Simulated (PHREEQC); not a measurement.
PHREEQC input (Pitzer model, pitzer.dat):

```
SOLUTION 1
  temp 25
  units mmol/kgw
  pH 7 charge
  Cl 46
  Ca 23
  S(6) 0.67
  Na 1.34
  Si 0.34
END
```

Output (species under 1e-08 mol/kgw left out):

```
Initial solution 1.

-----------------------------Solution composition------------------------------

	Elements           Molality       Moles

	Ca                2.300e-02   2.300e-02
	Cl                4.600e-02   4.600e-02
	Na                1.340e-03   1.340e-03
	S(6)              6.700e-04   6.700e-04
	Si                3.400e-04   3.400e-04

----------------------------Description of solution----------------------------

                                       pH  =   6.591      Charge balance
                                       pe  =   4.000
    Specific Conductance (µS/cm,  25°C)  = 5117
                        Density (g/cm³)  =   0.99925
                               Volume (L)  =   1.00343
                        Activity of water  =   0.999
                 Ionic strength (mol/kgw)  =   7.101e-02
                       Mass of water (kg)  =   1.000e+00
                 Total alkalinity (eq/kg)  =   8.029e-18
                       Temperature (°C)  =  25.00
                  Electrical balance (eq)  =  -4.278e-13
 Percent error, 100*(Cat-|An|)/(Cat+|An|)  =  -0.00
                               Iterations  =   7
                         Gamma iterations  =   3
                      Osmotic coefficient  =   0.87888
                         Density of water  =   0.99704
                                  Total H  = 1.110138e+02
                                  Total O  = 5.551026e+01

----------------------------Distribution of species----------------------------

                                                    MacInnes  MacInnes
                                MacInnes       Log       Log       Log    mole V
   Species          Molality    Activity  Molality  Activity     Gamma  cm³/mol

   H+              3.161e-07   2.565e-07    -6.500    -6.591    -0.091      0.00
   OH-             5.619e-08   3.941e-08    -7.250    -7.404    -0.154     -3.81
   H2O             5.551e+01   9.989e-01     1.744    -0.000     0.000     18.07
Ca            2.300e-02
   Ca+2            2.300e-02   9.689e-03    -1.638    -2.014    -0.375    -17.53
Cl            4.600e-02
   Cl-             4.600e-02   3.643e-02    -1.337    -1.439    -0.101     18.29
Na            1.340e-03
   Na+             1.340e-03   1.077e-03    -2.873    -2.968    -0.095     -1.16
S(6)          6.700e-04
   SO4-2           6.700e-04   1.561e-04    -3.174    -3.806    -0.633     15.58
Si            3.400e-04
   H4SiO4          3.397e-04   3.435e-04    -3.469    -3.464     0.005     52.08
   H3SiO4-         2.646e-07   1.974e-07    -6.577    -6.705    -0.127     28.20

------------------------------Saturation indices-------------------------------

  Phase               SI** log IAP   log K(298 K,   1 atm)

  Chalcedony        0.09     -3.46   -3.55  SiO2
  Glauberite      -10.21    -15.56   -5.35  Na2Ca(SO4)2
  Gypsum           -1.22     -5.82   -4.60  CaSO4:2H2O
  H2O(g)           -1.50     -0.00    1.50  H2O
  Halite           -5.99     -4.41    1.58  NaCl
  Mirabilite       -8.51     -9.75   -1.24  Na2SO4:10H2O
  Portlandite     -11.63    -16.82   -5.19  Ca(OH)2
  Quartz            0.52     -3.46   -3.98  SiO2
  SiO2(a)          -0.80     -3.46   -2.66  SiO2
  Thenardite       -9.44     -9.74   -0.30  Na2SO4

**For a gas, SI = log10(fugacity). Fugacity = pressure * phi / 1 atm.
  For ideal gases, phi = 1.
```

Precipitation was switched off in this run. Rows of some solids may be left out of the saturation table. The pe isn't typed and stays at its default of 4, so the indices of metals, sulfur and redox gases mean little.
